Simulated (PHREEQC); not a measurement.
PHREEQC input (ion-association model, wateq4f.dat):

```
SOLUTION 1
  temp 80
  units mmol/kgw
  pH 7 charge
  F 8.656
  K 0.056
END
```

Output (species under 1e-10 mol/kgw left out):

```
Initial solution 1.

-----------------------------Solution composition------------------------------

	Elements           Molality       Moles

	F                 8.656e-03   8.656e-03
	K                 5.600e-05   5.600e-05

----------------------------Description of solution----------------------------

                                       pH  =   2.897      Charge balance
                                       pe  =   4.000
                        Activity of water  =   1.000
                 Ionic strength (mol/kgw)  =   1.382e-03
                       Mass of water (kg)  =   1.000e+00
                 Total alkalinity (eq/kg)  =  -8.600e-03
                       Temperature (°C)  =  80.00
                  Electrical balance (eq)  =  -3.430e-16
 Percent error, 100*(Cat-|An|)/(Cat+|An|)  =  -0.00
                               Iterations  =   8
                                  Total H  = 1.110210e+02
                                  Total O  = 5.550622e+01

----------------------------Distribution of species----------------------------

                                               Log       Log       Log    mole V
   Species          Molality    Activity  Molality  Activity     Gamma  cm³/mol

   H+              1.326e-03   1.269e-03    -2.878    -2.897    -0.019      0.00
   OH-             2.018e-10   1.925e-10    -9.695    -9.715    -0.020     (0)
   H2O             5.551e+01   9.998e-01     1.744    -0.000     0.000     18.54
F             8.656e-03
   HF              7.202e-03   7.204e-03    -2.143    -2.142     0.000     (0)
   F-              1.340e-03   1.279e-03    -2.873    -2.893    -0.020     (0)
   HF2-            4.138e-05   3.949e-05    -4.383    -4.404    -0.020     (0)
   H2F2            1.543e-05   1.543e-05    -4.812    -4.812     0.000     (0)
K             5.600e-05
   K+              5.600e-05   5.344e-05    -4.252    -4.272    -0.020     (0)

------------------------------Saturation indices-------------------------------

  Phase               SI** log IAP   log K(353 K,   1 atm)

  H2(g)           -13.79    -17.14   -3.35  H2
  H2O(g)           -0.31     -0.00    0.31  H2O
  O2(g)           -40.00    -43.11   -3.11  O2

**For a gas, SI = log10(fugacity). Fugacity = pressure * phi / 1 atm.
  For ideal gases, phi = 1.
```

This is a speciation only: nothing precipitates in the calculation. Constants without temperature data keep their 25 °C values here. Rows of some solids may be left out of the saturation table. The pe isn't typed and stays at its default of 4, so the indices of metals, sulfur and redox gases mean little. Solids whose constants lack an enthalpy keep their 25 °C log K in the table.
